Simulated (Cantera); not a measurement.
Cantera run:

```python
import numpy as np
import cantera as ct

gas_names = """
    Fe FeO N NO NO2 NO3 N2 N2O O O2 O3 S SN SO SO2 SO3 S2 S2O S8
""".split()
cond_names = """
    Fe(a) Fe(c) Fe(d) Fe(L) FeO(s) FeO(L) FeS(a) FeS(b) FeS(c) FeS(L) FeSO4(s) FeS2(s) Fe2O3(s)
    Fe2S3O12(s) Fe3O4(s) S(cr1) S(cr2) S(L)
""".split()


# ... load() reads the species with a 1 bar reference pressure and builds the phases ...
atoms = {
    'FeS': {'Fe': 1, 'S': 1},
    'O2': {'O': 2},
    'N2': {'N': 2},
}
top_T = {'FeSO4(s)': 950, 'FeS2(s)': 1010, 'Fe2O3(s)': 1830, 'Fe2S3O12(s)': 1100, 'Fe3O4(s)': 1870}  # K; cautious upper limits of use, not melting points


# ... equilibrate(T, P, feed) seeds the gas with the atoms and calls Mixture.equilibrate('TP', solver="vcs", rtol=1e-11, max_steps=5000) ...
results = []
feed = {'FeS': 1, 'O2': 0.67, 'N2': 0.79}  # mol
for P in [1000, 2100, 4600, 9800, 21000, 45000, 96000, 200000, 440000, 940000, 2000000]:
    for T in [748, 823, 898, 973, 1048, 1123, 1198, 1273, 1348, 1423, 1498, 1573]:
        mix = equilibrate(T, P, feed)
        results.append((T, P, feed, dict(zip(mix.species_names, mix.species_moles))))

for T, P, feed, n in results:
    print(f"{T:7g} {P:10.4g}  " + (" + ".join(c for c in cond_names if n.get(c, 0) > 1e-12) or "gas only"))
```

Result:

```
    748       1000  FeS2(s) + Fe3O4(s)
    823       1000  FeS(c) + Fe3O4(s)
    898       1000  FeS(c) + Fe3O4(s)
    973       1000  FeS(c) + Fe3O4(s)
   1048       1000  FeS(c) + Fe3O4(s)
   1123       1000  FeS(c) + Fe3O4(s)
   1198       1000  FeS(c) + Fe3O4(s)
   1273       1000  FeO(s) + FeS(c)
   1348       1000  FeO(s) + FeS(c)
   1423       1000  FeO(s) + FeS(c)
   1498       1000  FeO(s) + FeS(L)
   1573       1000  FeO(s) + FeS(L)
    748       2100  FeS2(s) + Fe3O4(s)
    823       2100  FeS(c) + Fe3O4(s)
    898       2100  FeS(c) + Fe3O4(s)
    973       2100  FeS(c) + Fe3O4(s)
   1048       2100  FeS(c) + Fe3O4(s)
   1123       2100  FeS(c) + Fe3O4(s)
   1198       2100  FeS(c) + Fe3O4(s)
   1273       2100  FeO(s) + FeS(c)
   1348       2100  FeO(s) + FeS(c)
   1423       2100  FeO(s) + FeS(c)
   1498       2100  FeO(s) + FeS(L)
   1573       2100  FeO(s) + FeS(L)
    748       4600  FeS2(s) + Fe3O4(s)
    823       4600  FeS(c) + Fe3O4(s)
    898       4600  FeS(c) + Fe3O4(s)
    973       4600  FeS(c) + Fe3O4(s)
   1048       4600  FeS(c) + Fe3O4(s)
   1123       4600  FeS(c) + Fe3O4(s)
   1198       4600  FeS(c) + Fe3O4(s)
   1273       4600  FeS(c) + Fe3O4(s)
   1348       4600  FeO(s) + FeS(c)
   1423       4600  FeO(s) + FeS(c)
   1498       4600  FeO(s) + FeS(L)
   1573       4600  FeO(s) + FeS(L)
    748       9800  FeS2(s) + Fe3O4(s)
    823       9800  FeS2(s) + Fe3O4(s)
    898       9800  FeS(c) + Fe3O4(s)
    973       9800  FeS(c) + Fe3O4(s)
   1048       9800  FeS(c) + Fe3O4(s)
   1123       9800  FeS(c) + Fe3O4(s)
   1198       9800  FeS(c) + Fe3O4(s)
   1273       9800  FeS(c) + Fe3O4(s)
   1348       9800  FeO(s) + FeS(c)
   1423       9800  FeO(s) + FeS(c)
   1498       9800  FeO(s) + FeS(L)
   1573       9800  FeO(s) + FeS(L)
    748    2.1e+04  FeS2(s) + Fe3O4(s)
    823    2.1e+04  FeS2(s) + Fe3O4(s)
    898    2.1e+04  FeS(c) + Fe3O4(s)
    973    2.1e+04  FeS(c) + Fe3O4(s)
   1048    2.1e+04  FeS(c) + Fe3O4(s)
   1123    2.1e+04  FeS(c) + Fe3O4(s)
   1198    2.1e+04  FeS(c) + Fe3O4(s)
   1273    2.1e+04  FeS(c) + Fe3O4(s)
   1348    2.1e+04  FeO(s) + FeS(c)
   1423    2.1e+04  FeO(s) + FeS(c)
   1498    2.1e+04  FeO(s) + FeS(L)
   1573    2.1e+04  FeO(s) + FeS(L)
    748    4.5e+04  FeS2(s) + Fe3O4(s)
    823    4.5e+04  FeS2(s) + Fe3O4(s)
    898    4.5e+04  FeS(c) + Fe3O4(s)
    973    4.5e+04  FeS(c) + Fe3O4(s)
   1048    4.5e+04  FeS(c) + Fe3O4(s)
   1123    4.5e+04  FeS(c) + Fe3O4(s)
   1198    4.5e+04  FeS(c) + Fe3O4(s)
   1273    4.5e+04  FeS(c) + Fe3O4(s)
   1348    4.5e+04  FeS(c) + Fe3O4(s)
   1423    4.5e+04  FeO(s) + FeS(c)
   1498    4.5e+04  FeO(s) + FeS(L)
   1573    4.5e+04  FeO(s) + FeS(L)
    748    9.6e+04  FeS2(s) + Fe3O4(s)
    823    9.6e+04  FeS2(s) + Fe3O4(s)
    898    9.6e+04  FeS(c) + Fe3O4(s)
    973    9.6e+04  FeS(c) + Fe3O4(s)
   1048    9.6e+04  FeS(c) + Fe3O4(s)
   1123    9.6e+04  FeS(c) + Fe3O4(s)
   1198    9.6e+04  FeS(c) + Fe3O4(s)
   1273    9.6e+04  FeS(c) + Fe3O4(s)
   1348    9.6e+04  FeS(c) + Fe3O4(s)
   1423    9.6e+04  FeO(s) + FeS(c)
   1498    9.6e+04  FeO(s) + FeS(L)
   1573    9.6e+04  FeO(s) + FeS(L)
    748      2e+05  FeS2(s) + Fe3O4(s)
    823      2e+05  FeS2(s) + Fe3O4(s)
    898      2e+05  FeS(c) + Fe3O4(s)
    973      2e+05  FeS(c) + Fe3O4(s)
   1048      2e+05  FeS(c) + Fe3O4(s)
   1123      2e+05  FeS(c) + Fe3O4(s)
   1198      2e+05  FeS(c) + Fe3O4(s)
   1273      2e+05  FeS(c) + Fe3O4(s)
   1348      2e+05  FeS(c) + Fe3O4(s)
   1423      2e+05  FeS(c) + Fe3O4(s)
   1498      2e+05  FeO(s) + FeS(L)
   1573      2e+05  FeO(s) + FeS(L)
    748    4.4e+05  FeS2(s) + Fe3O4(s)
    823    4.4e+05  FeS2(s) + Fe3O4(s)
    898    4.4e+05  FeS2(s) + Fe3O4(s)
    973    4.4e+05  FeS(c) + Fe3O4(s)
   1048    4.4e+05  FeS(c) + Fe3O4(s)
   1123    4.4e+05  FeS(c) + Fe3O4(s)
   1198    4.4e+05  FeS(c) + Fe3O4(s)
   1273    4.4e+05  FeS(c) + Fe3O4(s)
   1348    4.4e+05  FeS(c) + Fe3O4(s)
   1423    4.4e+05  FeS(c) + Fe3O4(s)
   1498    4.4e+05  FeO(s) + FeS(L)
   1573    4.4e+05  FeO(s) + FeS(L)
    748    9.4e+05  FeS2(s) + Fe3O4(s)
    823    9.4e+05  FeS2(s) + Fe3O4(s)
    898    9.4e+05  FeS2(s) + Fe3O4(s)
    973    9.4e+05  FeS(c) + Fe3O4(s)
   1048    9.4e+05  FeS(c) + Fe3O4(s)
   1123    9.4e+05  FeS(c) + Fe3O4(s)
   1198    9.4e+05  FeS(c) + Fe3O4(s)
   1273    9.4e+05  FeS(c) + Fe3O4(s)
   1348    9.4e+05  FeS(c) + Fe3O4(s)
   1423    9.4e+05  FeS(c) + Fe3O4(s)
   1498    9.4e+05  FeS(L) + Fe3O4(s)
   1573    9.4e+05  FeO(s) + FeS(L)
    748      2e+06  FeS2(s) + Fe3O4(s)
    823      2e+06  FeS2(s) + Fe3O4(s)
    898      2e+06  FeS2(s) + Fe3O4(s)
    973      2e+06  FeS(c) + Fe3O4(s)
   1048      2e+06  FeS(c) + Fe3O4(s)
   1123      2e+06  FeS(c) + Fe3O4(s)
   1198      2e+06  FeS(c) + Fe3O4(s)
   1273      2e+06  FeS(c) + Fe3O4(s)
   1348      2e+06  FeS(c) + Fe3O4(s)
   1423      2e+06  FeS(c) + Fe3O4(s)
   1498      2e+06  FeS(L) + Fe3O4(s)
   1573      2e+06  FeO(s) + FeS(L)
```

These are equilibrium values from Cantera (NASA tables, ideal gas, pure condensed phases), not measurements of a reactor. Metal and sulfide melt together well below either melting point, which pure phases cannot show. Mutual solubility and eutectic melting of coexisting phases are not modelled. The tables' stoichiometric FeO is somewhat more stable than real wüstite, so its field is too wide. FeO, FeS: taken at fixed stoichiometry.
